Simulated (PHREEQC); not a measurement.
Model water analysis in mg/L, 52 °C, pH 6.23, pe 9.2:

| constituent | mg/L |
|---|---|
| Na | 0.158 |
| K | 0.0896 |
| Ca | 2.61 |
| Mg | 0.196 |
| Cl | 2.61 |
| S(6) as SO4 | 0.336 |
| Alkalinity as HCO3 | 4.31 |
| Cd | 0.0851 |
| Sr | 0.00826 |
| B | 0.00206 |
| Ba | 0.0348 |
| O(0) (dissolved oxygen) | 0.0271 |

Valence states are taken as typed.

The numbers come from PHREEQC with the ion-association model, wateq4f.dat.

| quantity | before | after |
|---|---|---|
| CaHCO3+ (mol/kgw) | 6.99e-8 | 2.70e-7 |
| CaSO4 (mol/kgw) | 4.85e-8 | 1.80e-7 |
| MgSO4 (mol/kgw) | 1.06e-8 | 3.93e-8 |
| SI of Otavite (CdCO3) | -2.15 | -1.57 |
| SI of Barite (BaSO4) | -2.46 | -1.90 |

Task: What was changed between the two runs?
(A) all concentrations times 2 at the same typed pH
(B) temperature from 52 to 65 °C at the same typed pH
(C) pH from 6.23 to 5.93 at the same alkalinity
(D) O(0) from 0.0271 to 0.0542 mg/L
(E) Sr from 0.00826 to 0.00413 mg/L

Result: A, all concentrations times 2 at the same typed pH

This is a speciation only: nothing precipitates in the calculation. At this temperature some constants are extrapolated from 25 °C, and those without enthalpy data are left unchanged.
